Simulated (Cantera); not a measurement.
A Cantera script and what it prints.

```python
import numpy as np
import cantera as ct

gas_names = """

""".split()
cond_names = """
    S(cr1) S(cr2) S(L) Ni3S2(I) Ni3S2(II) Ni3S2(L) Ni3S4(s) NiS(b) NiS(a) NiS(L)
""".split()


# ... load() reads the species with a 1 bar reference pressure and builds the phases ...
species = {s.name: s for s in load("nasa_gas.yaml", gas_names) + load("nasa_condensed.yaml", cond_names)}
# Each term lists the table entries of one substance; the one whose range holds T is used.
reactions = {
    '2 S + Ni3S2 = Ni3S4':
        [(-2, ['S(cr1)', 'S(cr2)', 'S(L)']), (-1, ['Ni3S2(I)', 'Ni3S2(II)', 'Ni3S2(L)']), (1, ['Ni3S4(s)'])],
    '6 NiS = Ni3S2 + Ni3S4':
        [(-6, ['NiS(b)', 'NiS(a)', 'NiS(L)']), (1, ['Ni3S2(I)', 'Ni3S2(II)', 'Ni3S2(L)']), (1, ['Ni3S4(s)'])],
}


def pick(names, T):
    return next(species[n] for n in names if species[n].thermo.min_temp <= T <= species[n].thermo.max_temp)


results = []
for label, terms in reactions.items():
    print(label)
    print("     T/K   dH/kJ  dS/(J/K)   dG/kJ   log10 K")
    for T in [423, 448, 473, 498, 523, 548, 573, 598]:
        used = [(nu, pick(names, T)) for nu, names in terms]
        dH = sum(nu * s.thermo.h(T) for nu, s in used) / 1e6
        dS = sum(nu * s.thermo.s(T) for nu, s in used) / 1e3
        dG = dH - T * dS / 1e3
        logK = -dG * 1e6 / (ct.gas_constant * T * np.log(10))
        results.append((label, T, dH, dS, dG, logK, [s.name for _, s in used]))
        print(f"{T:8g} {dH:8.1f} {dS:8.1f} {dG:8.1f} {logK:8.2f}")
```

Result:

```
2 S + Ni3S2 = Ni3S4
     T/K   dH/kJ  dS/(J/K)   dG/kJ   log10 K
     423    -89.5    -23.6    -79.5     9.82
     448    -90.1    -24.9    -78.9     9.20
     473    -90.7    -26.3    -78.3     8.64
     498    -91.3    -27.4    -77.6     8.14
     523    -91.8    -28.4    -76.9     7.68
     548    -92.2    -29.2    -76.2     7.26
     573    -92.5    -29.7    -75.4     6.88
     598    -92.6    -30.0    -74.7     6.52
6 NiS = Ni3S2 + Ni3S4
     T/K   dH/kJ  dS/(J/K)   dG/kJ   log10 K
     423     10.0      3.0      8.7    -1.08
     448     10.1      3.4      8.6    -1.01
     473     10.3      3.7      8.5    -0.94
     498     10.5      4.2      8.4    -0.89
     523     10.8      4.7      8.3    -0.83
     548     11.1      5.2      8.2    -0.78
     573     11.4      5.8      8.1    -0.74
     598     11.8      6.5      7.9    -0.69
```

Source: NASA polynomial tables (part measured, part estimated), evaluated in Cantera. Condensed species are held in their standard states even where they would react or evaporate.
